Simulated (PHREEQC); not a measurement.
PHREEQC input (Pitzer model, pitzer.dat):

```
SOLUTION 1
  temp 20
  units mol/kgw
  pH 7 charge
  S(6) 1.1
  Mg 1.1
  Cl 1.6
  K 1.6
END
```

Output:

```
Initial solution 1.

-----------------------------Solution composition------------------------------

	Elements           Molality       Moles

	Cl                1.600e+00   1.600e+00
	K                 1.600e+00   1.600e+00
	Mg                1.100e+00   1.100e+00
	S(6)              1.100e+00   1.100e+00

----------------------------Description of solution----------------------------

                                       pH  =   6.346      Charge balance
                                       pe  =   4.000
    Specific Conductance (µS/cm,  20°C)  = 98509
                        Density (g/cm³)  =   1.17843
                               Volume (L)  =   1.06217
                        Activity of water  =   0.918
                 Ionic strength (mol/kgw)  =   6.000e+00
                       Mass of water (kg)  =   1.000e+00
                 Total alkalinity (eq/kg)  =   3.334e-16
                       Temperature (°C)  =  20.00
                  Electrical balance (eq)  =  -4.132e-10
 Percent error, 100*(Cat-|An|)/(Cat+|An|)  =  -0.00
                               Iterations  =  11
                         Gamma iterations  =   5
                      Osmotic coefficient  =   0.87700
                         Density of water  =   0.99820
                                  Total H  = 1.110124e+02
                                  Total O  = 5.990622e+01

----------------------------Distribution of species----------------------------

                                                    MacInnes  MacInnes
                                MacInnes       Log       Log       Log    mole V
   Species          Molality    Activity  Molality  Activity     Gamma  cm³/mol

   H+              2.736e-07   4.507e-07    -6.563    -6.346     0.217      0.00
   OH-             6.701e-08   1.395e-08    -7.174    -7.856    -0.682      4.39
   H2O             5.551e+01   9.182e-01     1.744    -0.037     0.000     18.05
Cl            1.600e+00
   Cl-             1.600e+00   9.671e-01     0.204    -0.015    -0.219     19.96
K             1.600e+00
   K+              1.600e+00   8.949e-01     0.204    -0.048    -0.252     12.12
Mg            1.100e+00
   Mg+2            1.100e+00   3.006e-01     0.041    -0.522    -0.563    -17.69
   MgOH+           1.266e-06   6.100e-07    -5.898    -6.215    -0.317     (0)
S(6)          1.100e+00
   SO4-2           1.100e+00   1.556e-02     0.041    -1.808    -1.849     25.91
   HSO4-           1.059e-06   5.819e-07    -5.975    -6.235    -0.260     41.67

------------------------------Saturation indices-------------------------------

  Phase               SI** log IAP   log K(293 K,   1 atm)

  Arcanite          0.04     -1.90   -1.95  K2SO4
  Bischofite       -5.43     -0.77    4.65  MgCl2:6H2O
  Brucite          -5.29    -16.23  -10.94  Mg(OH)2
  Carnallite       -5.24     -0.84    4.40  KMgCl3:6H2O
  Epsomite         -0.70     -2.59   -1.89  MgSO4:7H2O
  H2O(g)           -1.67     -0.04    1.63  H2O
  Hexahydrite      -1.00     -2.55   -1.55  MgSO4:6H2O
  Kainite          -2.31     -2.50   -0.19  KMgClSO4:3H2O
  Kieserite        -2.18     -2.37   -0.18  MgSO4:H2O
  Leonhardite      -1.59     -2.48   -0.89  MgSO4:4H2O
  Leonite          -0.40     -4.38   -3.98  K2Mg(SO4)2:4H2O
  MgCl2_2H2O      -15.61     -0.63   14.98  MgCl2:2H2O
  MgCl2_4H2O       -7.78     -0.70    7.08  MgCl2:4H2O
  Misenite        -40.31    -51.12  -10.81  K8H6(SO4)7
  Pentahydrite     -1.23     -2.52   -1.28  MgSO4:5H2O
  Schoenite        -0.13     -4.46   -4.33  K2Mg(SO4)2:6H2O
  Sylvite          -0.91     -0.06    0.84  KCl

**For a gas, SI = log10(fugacity). Fugacity = pressure * phi / 1 atm.
  For ideal gases, phi = 1.
```

This is a speciation only: nothing precipitates in the calculation. Rows of some solids may be left out of the saturation table. The pe isn't typed and stays at its default of 4, so the indices of metals, sulfur and redox gases mean little.
